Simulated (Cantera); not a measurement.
**Adiabatic ignition**

An adiabatic, constant-volume homogeneous reactor starts with 9.07 % CH₄, 3.27 % H₂, 18.0 % O₂, 67.6 % N₂, 2.09 % H₂O, equivalence ratio 1.1, at 1700 K and 1.00 bar.

Cantera simulation using GRI-Mech 3.0 (53 species, 325 reactions); the numbers are that mechanism's predictions, not measurements.

| t (s) | T (K) | P (bar) | x CH₄ | x H₂ | x O₂ | x HCO | x H₂O₂ | x CH₂O | x H |
|---|---|---|---|---|---|---|---|---|---|
| 5.00e-6 | 1700 | 1.000 | 0.0907 | 0.0327 | 0.180 | 3.89e-11 | 9.83e-8 | 6.24e-7 | 7.81e-7 |
| 1.35e-5 | 1700 | 1.000 | 0.0906 | 0.0327 | 0.180 | 6.80e-10 | 2.69e-7 | 6.66e-6 | 2.00e-6 |
| 3.62e-5 | 1700 | 1.00 | 0.0900 | 0.0326 | 0.179 | 4.22e-8 | 5.47e-7 | 0.000106 | 1.18e-5 |
| 9.76e-5 | 2011 | 1.21 | 0.0435 | 0.0480 | 0.137 | 8.46e-5 | 1.26e-5 | 0.00291 | 0.00124 |
| 0.000263 | 2963 | 1.85 | <1e-12 | 0.0357 | 0.0177 | 1.53e-7 | 4.79e-7 | 1.41e-9 | 0.0198 |
| 0.000707 | 2955 | 1.84 | <1e-12 | 0.0364 | 0.0161 | 1.53e-7 | 4.50e-7 | 1.45e-9 | 0.0195 |
| 0.00190 | 2954 | 1.84 | <1e-12 | 0.0366 | 0.0158 | 1.53e-7 | 4.45e-7 | 1.45e-9 | 0.0194 |
| 0.00512 | 2954 | 1.84 | <1e-12 | 0.0366 | 0.0158 | 1.53e-7 | 4.45e-7 | 1.45e-9 | 0.0194 |
| 0.0138 | 2954 | 1.84 | <1e-12 | 0.0366 | 0.0158 | 1.53e-7 | 4.45e-7 | 1.45e-9 | 0.0194 |
| 0.0371 | 2954 | 1.84 | <1e-12 | 0.0366 | 0.0158 | 1.53e-7 | 4.45e-7 | 1.45e-9 | 0.0194 |
| 0.100 | 2954 | 1.84 | <1e-12 | 0.0366 | 0.0158 | 1.53e-7 | 4.45e-7 | 1.45e-9 | 0.0194 |
x: mole fraction; the columns are a selection and need not sum to one.

- time of steepest temperature rise: 0.102 ms
- temperature at 0.100 s: 2954 K
- equilibrium temperature: 2954 K
- x(CH₄) at 0.100 s: <1e-12 (gas-phase equilibrium <1e-12)
- x(H₂) at 0.100 s: 0.0366 (gas-phase equilibrium 0.0366)
- x(O₂) at 0.100 s: 0.0158 (gas-phase equilibrium 0.0158)
